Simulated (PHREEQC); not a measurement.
Synthetic water in mmol/kgw, 65 °C, pH 7.59: Na 370; K 1.53; Ca 0.394; Mg 23.1; Cl 415; S(6) 6.09; Alkalinity (meq/kgw) 1.5; Li 0.113; Si 0.104; Ba 0.02; Br 0.587; B 0.074.

Cl is adjusted to close the charge balance.
Valence states are taken as typed.

The numbers come from PHREEQC with the Pitzer model, pitzer.dat.

Task: The ionic strength comes out as 0.448 mol/kgw. What activity coefficients do H3SiO4-, CO3-2, Ca+2, OH-, Na+ get?

Result: H3SiO4- 0.52, CO3-2 0.12, Ca+2 0.22, OH- 0.59, Na+ 0.70. Single-ion values are on the MacInnes scale.

Precipitation was switched off in this run. The solution is supersaturated, for example in Barite, Magnesite (slow to form), so a real one may precipitate; this is no full list. Species that the database lacks are ignored. Away from 25 °C the constants follow the database's enthalpies or fits; those with neither stay at their 25 °C values.
